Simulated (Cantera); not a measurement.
Cantera with NASA thermochemical tables; ideal gases at 1 bar, condensed phases pure. Values are per mole of reaction as written; species without (g) are pure solids or liquids, kept so even where they would boil at 1 bar.

### Question
Between 300 and 823 K, where is each reaction favourable under standard conditions?
- Hg(g) + NO(g) = HgO + N(g)

### Answer
- Hg(g) + NO(g) = HgO + N(g): ΔG° is 278 kJ at 300 K and 357 kJ at 823 K; it stays positive (K < 1). ΔH° is 240 kJ and ΔS° -141 J/K at 823 K.
